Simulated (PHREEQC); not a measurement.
## Hard or scaling water: an equilibrium model

Dissolve 0.2 mol SrCl2 and 0.00011 mol Na2SO4 per kg of water at 20 °C. It is in equilibrium with CO2 at log p = -1 (atm). Otherwise closed; pH follows from the charge balance.

Equilibrium calculation in PHREEQC: ion-association model, wateq4f.dat.

This is a speciation only: nothing precipitates in the calculation.

**Question.** What pH, activity of water does the model give?

**Answer.** pH 4.26; activity of water 0.990.

**Question.** In which forms is S present?

**Answer.** SrSO4 61 %, SO4-2 39 % of the S.

Examples of supersaturated solids here: Celestite. Others may be too. Complexes and solids missing from the database can't appear.
